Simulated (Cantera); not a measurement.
Cantera run:

```python
import numpy as np
import cantera as ct

gas_names = """
    H2O2 NO2 NH3 H2O N2O
""".split()
cond_names = """
    Cr2N(s) Cr(cr) Cr(L) Cr2O3(s) Cr2O3(L)
""".split()


# ... load() reads the species with a 1 bar reference pressure and builds the phases ...
species = {s.name: s for s in load("nasa_gas.yaml", gas_names) + load("nasa_condensed.yaml", cond_names)}
# Each term lists the table entries of one substance; the one whose range holds T is used.
reactions = {
    '5 Cr2N + 3 H2O2(g) = 3 NO2(g) + 2 NH3(g) + 10 Cr':
        [(-5, ['Cr2N(s)']), (-3, ['H2O2']), (3, ['NO2']), (2, ['NH3']), (10, ['Cr(cr)', 'Cr(L)'])],
    '7 H2O2(g) + 2 Cr2N = 7 H2O(g) + N2O(g) + 2 Cr2O3':
        [(-7, ['H2O2']), (-2, ['Cr2N(s)']), (7, ['H2O']), (1, ['N2O']), (2, ['Cr2O3(s)', 'Cr2O3(L)'])],
}


def pick(names, T):
    return next(species[n] for n in names if species[n].thermo.min_temp <= T <= species[n].thermo.max_temp)


results = []
for label, terms in reactions.items():
    print(label)
    print("     T/K   dH/kJ  dS/(J/K)   dG/kJ   log10 K")
    for T in [1375, 1425, 1475, 1525, 1575, 1625]:
        used = [(nu, pick(names, T)) for nu, names in terms]
        dH = sum(nu * s.thermo.h(T) for nu, s in used) / 1e6
        dS = sum(nu * s.thermo.s(T) for nu, s in used) / 1e3
        dG = dH - T * dS / 1e3
        logK = -dG * 1e6 / (ct.gas_constant * T * np.log(10))
        results.append((label, T, dH, dS, dG, logK, [s.name for _, s in used]))
        print(f"{T:8g} {dH:8.1f} {dS:8.1f} {dG:8.1f} {logK:8.2f}")
```

Result:

```
5 Cr2N + 3 H2O2(g) = 3 NO2(g) + 2 NH3(g) + 10 Cr
     T/K   dH/kJ  dS/(J/K)   dG/kJ   log10 K
    1375    996.0    239.0    667.3   -25.35
    1425    994.7    238.1    655.4   -24.02
    1475    993.6    237.4    643.5   -22.79
    1525    992.8    236.8    631.7   -21.64
    1575    992.1    236.4    619.8   -20.56
    1625    991.7    236.1    608.0   -19.54
7 H2O2(g) + 2 Cr2N = 7 H2O(g) + N2O(g) + 2 Cr2O3
     T/K   dH/kJ  dS/(J/K)   dG/kJ   log10 K
    1375  -2678.5    -53.9  -2604.3    98.93
    1425  -2680.2    -55.2  -2601.6    95.36
    1475  -2682.1    -56.5  -2598.8    92.03
    1525  -2684.0    -57.7  -2596.0    88.92
    1575  -2686.1    -59.1  -2593.0    86.00
    1625  -2688.2    -60.4  -2590.1    83.25
```

Source: NASA polynomial tables (part measured, part estimated), evaluated in Cantera. Condensed species are held in their standard states even where they would react or evaporate.
